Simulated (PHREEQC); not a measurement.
Part of a PHREEQC output (ion-association model, phreeqc.dat) (species under 1e-09 mol/kgw left out):

```
Initial solution 1.

-----------------------------Solution composition------------------------------

	Elements           Molality       Moles

	C(4)              1.900e-02   1.900e-02
	Cl                1.200e-03   1.200e-03
	K                 1.900e-03   1.900e-03
	Na                3.920e-02   3.920e-02
	P                 1.900e-03   1.900e-03

----------------------------Description of solution----------------------------

                                       pH  =  10.724      Charge balance
                                       pe  =   4.000
    Specific Conductance (µS/cm,  25°C)  = 3533
                        Density (g/cm³)  =   1.00157
                               Volume (L)  =   1.00078
                        Activity of water  =   0.999
                 Ionic strength (mol/kgw)  =   5.177e-02
                       Mass of water (kg)  =   1.000e+00
                 Total alkalinity (eq/kg)  =   3.800e-02
                       Total CO2 (mol/kg)  =   1.900e-02
                       Temperature (°C)  =  25.00
                           Pressure (atm)  = 50.00
                  Electrical balance (eq)  =   1.317e-15
 Percent error, 100*(Cat-|An|)/(Cat+|An|)  =   0.00
                               Iterations  =   9
                                  Total H  = 1.110176e+02
                                  Total O  = 5.557151e+01

----------------------------Distribution of species----------------------------

                                               Log       Log       Log    mole V
   Species          Molality    Activity  Molality  Activity     Gamma  cm³/mol

   OH-             6.908e-04   5.592e-04    -3.161    -3.252    -0.092     -3.69
   H2O             5.551e+01   9.990e-01     1.744    -0.000     0.000     18.03
C(4)          1.900e-02
   CO3-2           1.247e-02   5.834e-03    -1.904    -2.234    -0.330     -4.07
   NaCO3-          3.813e-03   3.125e-03    -2.419    -2.505    -0.086     -0.11
   HCO3-           2.680e-03   2.216e-03    -2.572    -2.654    -0.082     25.03
   NaHCO3          3.741e-05   3.786e-05    -4.427    -4.422     0.005      1.80
   CO2             8.811e-08   8.917e-08    -7.055    -7.050     0.005     34.41
Cl            1.200e-03
   Cl-             1.200e-03   9.750e-04    -2.921    -3.011    -0.090     18.28
K             1.900e-03
   K+              1.897e-03   1.539e-03    -2.722    -2.813    -0.091      9.33
   KHPO4-          2.750e-06   2.274e-06    -5.561    -5.643    -0.082     38.26
Na            3.920e-02
   Na+             3.530e-02   2.906e-02    -1.452    -1.537    -0.084     -1.05
   NaCO3-          3.813e-03   3.125e-03    -2.419    -2.505    -0.086     -0.11
   NaHPO4-         5.098e-05   4.216e-05    -4.293    -4.375    -0.082     37.15
   NaHCO3          3.741e-05   3.786e-05    -4.427    -4.422     0.005      1.80
P             1.900e-03
   HPO4-2          1.719e-03   7.911e-04    -2.765    -3.102    -0.337      7.63
   PO4-3           1.268e-04   2.000e-05    -3.897    -4.699    -0.802    -21.11
   NaHPO4-         5.098e-05   4.216e-05    -4.293    -4.375    -0.082     37.15
   KHPO4-          2.750e-06   2.274e-06    -5.561    -5.643    -0.082     38.26
   H2PO4-          2.763e-07   2.285e-07    -6.559    -6.641    -0.082     33.38

------------------------------Saturation indices-------------------------------

  Phase               SI** log IAP   log K(298 K,  50 atm)

  CO2(g)           -5.55     -7.05   -1.50  CO2
  H2(g)           -29.50    -32.62   -3.13  H2
  H2O(g)           -1.49     -0.00    1.49  H2O
  Halite           -6.13     -4.55    1.58  NaCl
  O2(g)           -24.26    -27.18   -2.92  O2
  Sylvite          -6.73     -5.82    0.91  KCl

**For a gas, SI = log10(fugacity). Fugacity = pressure * phi / 1 atm.
  For ideal gases, phi = 1.
```

What share of the C does its main species hold, and what mean charge does dissolved C carry?

CO3-2 holds 66 % of the C; over all its species the charge per C is -1.65.

Precipitation was switched off in this run. Under pressure, the constants of complexes without a molar volume in the database are unreliable. Rows of some solids may be left out of the saturation table. The pe isn't typed and stays at its default of 4, so the indices of metals, sulfur and redox gases mean little. Solids without a molar volume get a wrong pressure term in the table.
